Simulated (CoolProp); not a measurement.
A simple Rankine cycle with CF3OCH3 (HFE-143m): condensing at 313.15 K, boiler at 2.01 MPa, turbine inlet 350.6 K, turbine efficiency 0.8, pump efficiency 0.8, no recuperator. Each further row changes one setting.

Computed with CoolProp (reference Helmholtz-energy equation of state, Akasaka 2012).

| case | thermal efficiency (%) | net work (kJ/kg) | heat in (kJ/kg) | turbine exit temperature (K) | volume ratio over the turbine |
|---|---|---|---|---|---|
| as stated | [?] | [?] | 180 | 316.8 | 2.60 |
| turbine inlet 370.6 K | 6.8 | 14.3 | 210 | 340.2 | [?] |
| condensing temperature 305.15 K | [?] | 15.5 | 192 | 309.7 | 3.26 |
| boiler pressure 1.41 MPa | [?] | 8.24 | 196 | [?] | 1.67 |
| turbine efficiency 0.7 | [?] | 10.4 | 180 | 318.2 | [?] |

Fill in the missing entries.


- as stated, thermal efficiency (%): 6.7
- as stated, net work (kJ/kg): 12.1
- turbine inlet 370.6 K, volume ratio over the turbine: 2.46
- condensing temperature 305.15 K, thermal efficiency (%): 8.1
- boiler pressure 1.41 MPa, thermal efficiency (%): 4.2
- boiler pressure 1.41 MPa, turbine exit temperature (K): 333.8
- turbine efficiency 0.7, thermal efficiency (%): 5.8
- turbine efficiency 0.7, volume ratio over the turbine: 2.62
